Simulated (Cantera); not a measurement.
Standard-state values (1 bar) from the NASA 1993 polynomials, evaluated with Cantera. Values are per mole of reaction as written; species without (g) are pure solids or liquids, kept so even where they would boil at 1 bar.

Q: Between 1198 and 1798 K, where is each reaction favourable under standard conditions?
- 3 N2O(g) + Cr2O3 → 2 CrO3(g) + 6 N(g)
- 2 CrN + 6 O(g) → N2(g) + 2 CrO3(g)
- Cr2O3 → 2 Cr + O3(g)

A: 
- 3 N2O(g) + Cr2O3 → 2 CrO3(g) + 6 N(g): ΔG° is 2284 kJ at 1198 K and 1858 kJ at 1798 K; it stays positive (K < 1). ΔH° is 3126 kJ and ΔS° 705 J/K at 1798 K.
- 2 CrN + 6 O(g) → N2(g) + 2 CrO3(g): ΔG° is -1418 kJ at 1198 K and -1176 kJ at 1798 K; it stays negative (K > 1). ΔH° is -1917 kJ and ΔS° -412 J/K at 1798 K.
- Cr2O3 → 2 Cr + O3(g): ΔG° is 1044 kJ at 1198 K and 932 kJ at 1798 K; it stays positive (K < 1). ΔH° is 1271 kJ and ΔS° 188 J/K at 1798 K.
